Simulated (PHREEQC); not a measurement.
**Spent oxide etchant: an equilibrium model**

Make-up at 25 °C: 1.1 mmol/kgw HF, 9.5 mmol/kgw H2SiF6, 26 mmol/kgw H3AsO4 and 2.1 mmol/kgw HCl. Closed to the air; pH follows from the charge balance.

All values are PHREEQC results (ion-association model, wateq4f.dat), not measurements.

Give the saturation index SI = log(IAP/K) of Chalcedony (SiO2), SiO2(a) (SiO2), Quartz (SiO2), before anything precipitates. Which could form?

Chalcedony +0.43; SiO2(a) -0.41; Quartz +0.86. Supersaturated: Chalcedony, Quartz. (pH 1.66.)

SiF6-2 is the database's only silicon fluoride.
